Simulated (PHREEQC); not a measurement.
PHREEQC input (ion-association model, wateq4f.dat):

```
SOLUTION 1
  temp 50
  units mol/kgw
  pH 7 charge
  Cl 0.12041
  Li 0.00041
  S(6) 0.0025
  Ni 0.0025
  C(4) 1 CO2(g) -3.5
END
```

Output (species under 1e-12 mol/kgw left out):

```
Initial solution 1.

-----------------------------Solution composition------------------------------

	Elements           Molality       Moles

	C(4)              5.980e-06   5.980e-06  Equilibrium with CO2(g)
	Cl                1.204e-01   1.204e-01
	Li                4.100e-04   4.100e-04
	Ni                2.500e-03   2.500e-03
	S(6)              2.500e-03   2.500e-03

----------------------------Description of solution----------------------------

                                       pH  =   1.021      Charge balance
                                       pe  =   4.000
                        Activity of water  =   0.996
                 Ionic strength (mol/kgw)  =   1.254e-01
                       Mass of water (kg)  =   1.000e+00
                 Total alkalinity (eq/kg)  =  -1.200e-01
                       Total CO2 (mol/kg)  =   5.980e-06
                       Temperature (°C)  =  50.00
                  Electrical balance (eq)  =   1.588e-11
 Percent error, 100*(Cat-|An|)/(Cat+|An|)  =   0.00
                               Iterations  =  11
                                  Total H  = 1.111324e+02
                                  Total O  = 5.551623e+01

----------------------------Distribution of species----------------------------

                                               Log       Log       Log    mole V
   Species          Molality    Activity  Molality  Activity     Gamma  cm³/mol

   H+              1.178e-01   9.535e-02    -0.929    -1.021    -0.092      0.00
   H2O             5.551e+01   9.959e-01     1.744    -0.002     0.000     18.23
C(4)          5.980e-06
   CO2             5.980e-06   6.155e-06    -5.223    -5.211     0.013     (0)
   HCO3-           4.345e-11   3.329e-11   -10.362   -10.478    -0.116     (0)
   NiHCO3+         4.456e-12   3.382e-12   -11.351   -11.471    -0.120     (0)
Cl            1.204e-01
   Cl-             1.201e-01   8.859e-02    -0.920    -1.053    -0.132     (0)
   NiCl+           2.158e-04   1.638e-04    -3.666    -3.786    -0.120     (0)
   NiCl2           5.118e-05   5.268e-05    -4.291    -4.278     0.013     (0)
Li            4.100e-04
   Li+             4.098e-04   3.175e-04    -3.387    -3.498    -0.111     (0)
   LiSO4-          1.784e-07   1.356e-07    -6.749    -6.868    -0.119     (0)
Ni            2.500e-03
   Ni+2            2.216e-03   7.361e-04    -2.654    -3.133    -0.479     (0)
   NiCl+           2.158e-04   1.638e-04    -3.666    -3.786    -0.120     (0)
   NiCl2           5.118e-05   5.268e-05    -4.291    -4.278     0.013     (0)
   NiSO4           1.664e-05   1.713e-05    -4.779    -4.766     0.013     (0)
   Ni(SO4)2-2      2.223e-10   7.381e-11    -9.653   -10.132    -0.479     (0)
   NiOH+           7.076e-12   5.371e-12   -11.150   -11.270    -0.120     (0)
   NiHCO3+         4.456e-12   3.382e-12   -11.351   -11.471    -0.120     (0)
S(6)          2.500e-03
   HSO4-           2.187e-03   1.645e-03    -2.660    -2.784    -0.124     (0)
   SO4-2           2.966e-04   9.786e-05    -3.528    -4.009    -0.482     (0)
   NiSO4           1.664e-05   1.713e-05    -4.779    -4.766     0.013     (0)
   LiSO4-          1.784e-07   1.356e-07    -6.749    -6.868    -0.119     (0)
   Ni(SO4)2-2      2.223e-10   7.381e-11    -9.653   -10.132    -0.479     (0)

------------------------------Saturation indices-------------------------------

  Phase               SI** log IAP   log K(323 K,   1 atm)

  Bunsenite       -12.19     -1.09   11.09  NiO
  CO2(g)           -3.50     -5.21   -1.71  CO2
  H2(g)           -10.04    -13.29   -3.25  H2
  H2O(g)           -0.92     -0.00    0.91  H2O
  Morenosite       -4.96     -7.16   -2.19  NiSO4:7H2O
  Ni(OH)2         -13.62     -1.10   12.53  Ni(OH)2
  Ni4(OH)6SO4     -42.43    -10.43   32.00  Ni4(OH)6SO4
  O2(g)           -55.33    -58.36   -3.03  O2
  Retgersite       -5.18     -7.15   -1.98  NiSO4:6H2O

**For a gas, SI = log10(fugacity). Fugacity = pressure * phi / 1 atm.
  For ideal gases, phi = 1.
```

This is a speciation only: nothing precipitates in the calculation. Away from 25 °C the constants follow the database's enthalpies or fits; those with neither stay at their 25 °C values. Rows of some solids may be left out of the saturation table. The pe isn't typed and stays at its default of 4, so the indices of metals, sulfur and redox gases mean little. Solids whose constants lack an enthalpy keep their 25 °C log K in the table.
